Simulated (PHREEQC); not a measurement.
Acid mine or pickling water

Model water analysis in mg/L, 25 °C, pH 2.98, pe 11.5: Na 2.56; K 0.000799; Ca 212; Mg 124; Cl 257; S(6) as SO4 769; Al 4.39.

Na is adjusted to close the charge balance.
Valence states are taken as typed.

Computed with PHREEQC (ion-association model, wateq4f.dat).

Question: Give the saturation index SI = log(IAP/K) of Boehmite (AlOOH), Gypsum (CaSO4:2H2O), Epsomite (MgSO4:7H2O), Gibbsite (Al(OH)3), before anything precipitates. Which could form?

Answer: Boehmite -4.59; Gypsum -0.65; Epsomite -3.12; Gibbsite -4.11. All of them are undersaturated. (pH 2.98.)

A positive SI says that a solid can form, not how fast.
